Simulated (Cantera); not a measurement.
## Gas-phase reforming

An isothermal, constant-pressure homogeneous reactor starts with CH4 : H2O : N2 = 1 : 3.6 : 0.42 (molar parts), at 1675 K and 750 Torr.

Cantera simulation using GRI-Mech 3.0 (53 species, 325 reactions); the numbers are that mechanism's predictions, not measurements.

```json
[
 {"t (s)": "7.00e-5", "x CH4": "0.198", "x H2O": "0.717", "x HCO": "1.29e-10", "x CH2CO": "1.71e-11", "x H2O2": "4.54e-12"},
 {"t (s)": "0.000150", "x CH4": "0.197", "x H2O": "0.717", "x HCO": "9.15e-10", "x CH2CO": "7.88e-10", "x H2O2": "9.62e-12"},
 {"t (s)": "0.000321", "x CH4": "0.195", "x H2O": "0.716", "x HCO": "4.44e-9", "x CH2CO": "2.72e-8", "x H2O2": "1.79e-11"},
 {"t (s)": "0.000688", "x CH4": "0.187", "x H2O": "0.713", "x HCO": "1.22e-8", "x CH2CO": "6.73e-7", "x H2O2": "2.60e-11"},
 {"t (s)": "0.00147", "x CH4": "0.172", "x H2O": "0.705", "x HCO": "1.42e-8", "x CH2CO": "7.91e-6", "x H2O2": "2.52e-11"},
 {"t (s)": "0.00316", "x CH4": "0.147", "x H2O": "0.688", "x HCO": "1.05e-8", "x CH2CO": "3.06e-5", "x H2O2": "2.03e-11"},
 {"t (s)": "0.00676", "x CH4": "0.116", "x H2O": "0.665", "x HCO": "7.45e-9", "x CH2CO": "5.45e-5", "x H2O2": "1.67e-11"},
 {"t (s)": "0.0145", "x CH4": "0.0827", "x H2O": "0.638", "x HCO": "5.26e-9", "x CH2CO": "6.95e-5", "x H2O2": "1.42e-11"},
 {"t (s)": "0.0310", "x CH4": "0.0535", "x H2O": "0.605", "x HCO": "3.84e-9", "x CH2CO": "7.37e-5", "x H2O2": "1.24e-11"},
 {"t (s)": "0.0665", "x CH4": "0.0346", "x H2O": "0.565", "x HCO": "3.22e-9", "x CH2CO": "6.41e-5", "x H2O2": "1.04e-11"},
 {"t (s)": "0.142", "x CH4": "0.0256", "x H2O": "0.514", "x HCO": "3.44e-9", "x CH2CO": "4.37e-5", "x H2O2": "7.58e-12"},
 {"t (s)": "0.305", "x CH4": "0.0202", "x H2O": "0.458", "x HCO": "4.41e-9", "x CH2CO": "2.32e-5", "x H2O2": "5.03e-12"},
 {"t (s)": "0.654", "x CH4": "0.0142", "x H2O": "0.405", "x HCO": "5.80e-9", "x CH2CO": "9.39e-6", "x H2O2": "3.39e-12"},
 {"t (s)": "1.40", "x CH4": "0.00791", "x H2O": "0.368", "x HCO": "7.00e-9", "x CH2CO": "2.48e-6", "x H2O2": "2.52e-12"},
 {"t (s)": "3.00", "x CH4": "0.00289", "x H2O": "0.350", "x HCO": "7.60e-9", "x CH2CO": "3.17e-7", "x H2O2": "2.17e-12"}
]
```
x: mole fraction; the columns are a selection and need not sum to one.

Equilibrium at this temperature and pressure: CH4 2.07e-8, H2O 0.344, HCO 7.85e-9, CH2CO <1e-12, H2O2 2.09e-12 (gas phase only).
